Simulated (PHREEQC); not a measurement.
Part of a PHREEQC output (ion-association model, phreeqc.dat) (species under 1e-09 mol/kgw left out):

```
Initial solution 1.

-----------------------------Solution composition------------------------------

	Elements           Molality       Moles

	F                 2.000e-03   2.000e-03
	Si                1.500e-03   1.500e-03

----------------------------Description of solution----------------------------

                                       pH  =   3.270      Charge balance
                                       pe  =   4.000
    Specific Conductance (µS/cm,  86°C)  = 591
                        Density (g/cm³)  =   0.96805
                               Volume (L)  =   1.03320
                        Activity of water  =   1.000
                 Ionic strength (mol/kgw)  =   5.529e-04
                       Mass of water (kg)  =   1.000e+00
                 Total alkalinity (eq/kg)  =  -2.000e-03
                       Temperature (°C)  =  86.00
                  Electrical balance (eq)  =  -4.179e-14
 Percent error, 100*(Cat-|An|)/(Cat+|An|)  =  -0.00
                               Iterations  =   8
                                  Total H  = 1.110204e+02
                                  Total O  = 5.551222e+01

----------------------------Distribution of species----------------------------

                                               Log       Log       Log    mole V
   Species          Molality    Activity  Molality  Activity     Gamma  cm³/mol

   H+              5.528e-04   5.369e-04    -3.257    -3.270    -0.013      0.00
   H2O             5.551e+01   9.999e-01     1.744    -0.000     0.000     18.61
F             2.000e-03
   HF              1.444e-03   1.444e-03    -2.841    -2.840     0.000     13.98
   F-              5.494e-04   5.329e-04    -3.260    -3.273    -0.013     -3.05
   HF2-            3.333e-06   3.233e-06    -5.477    -5.490    -0.013     22.07
   SiF6-2          4.612e-08   4.088e-08    -7.336    -7.389    -0.052     41.40
Si            1.500e-03
   H4SiO4          1.500e-03   1.500e-03    -2.824    -2.824     0.000     49.20
   SiF6-2          4.612e-08   4.088e-08    -7.336    -7.389    -0.052     41.40
   H3SiO4-         1.862e-09   1.807e-09    -8.730    -8.743    -0.013     27.08

------------------------------Saturation indices-------------------------------

  Phase               SI** log IAP   log K(359 K,   1 atm)

  Chalcedony        0.14     -2.82   -2.96  SiO2
  H2(g)           -14.79    -17.91   -3.12  H2
  H2O(g)           -0.23     -0.00    0.23  H2O
  O2(g)           -37.11    -40.22   -3.11  O2
  Quartz            0.41     -2.82   -3.23  SiO2
  SiO2(a)          -0.53     -2.82   -2.30  SiO2

**For a gas, SI = log10(fugacity). Fugacity = pressure * phi / 1 atm.
  For ideal gases, phi = 1.
```

**Question.** What share of the F does its main species hold, and what mean charge does dissolved F carry?

**Answer.** HF holds 72 % of the F; over all its species the charge per F is -0.28.

No solid was allowed to form. Saturation is exceeded, for instance for Quartz (slow to form), Chalcedony (slow to form); the values hold only as long as no solid forms. Complexes and solids missing from the database can't appear. At this temperature some constants are extrapolated from 25 °C, and those without enthalpy data are left unchanged. SiF6-2 is the database's only silicon fluoride. Rows of some solids may be left out of the saturation table. The pe isn't typed and stays at its default of 4, so the indices of metals, sulfur and redox gases mean little. Solids whose constants lack an enthalpy keep their 25 °C log K in the table.
